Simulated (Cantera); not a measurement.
# Aluminium nitride and oxide growth: AlCl3 + H2O + N2 + NH3

Feed: 1 mol AlCl3, 0.22 mol H2O, 2.2 mol N2, 440 mol NH3.

These are equilibrium values from Cantera (NASA tables, ideal gas, pure condensed phases), not measurements of a reactor. Candidate condensed phases: Al, AlCl3, AlN, Al2O3, H2O, NH4Cl; 45 gas species. Mutual solubility and eutectic melting of coexisting phases are not modelled. The tables' values for AlCl2 are old estimates. Condensed phases not in the tables: aluminium oxynitride. Gases not in the tables: Al(OH)3. Kinetics and transport are ignored.

Stable condensed phases:

```
T in K \ P in Pa
             10     37    140    520   1900   7200  27000 100000
   2273       A      A      A      A      A      A      A      A
   2223       A      A      A      A      A      A      A      A
   2173       A      A      A      A      A      A      A      A
   2123       A      A      A      A      A      A      A      A
   2073       A      A      A      A      A      A      A      A
   2023       A      A      A      A      A      A      A      B
   1973       A      A      A      A      A      A      B      B
   1923       A      A      A      A      A      B      B      B
   1873       A      A      A      A      B      B      B      C
   1823       A      A      B      B      B      B      B      C
   1773       A      B      B      B      B      B      B      C
   1723       B      B      B      B      B      B      C      C
   1673       B      B      B      B      B      C      C      C
   1623       B      B      B      B      B      C      C      C
```

A: gas only; B: Al2O3; C: AlN + Al2O3.
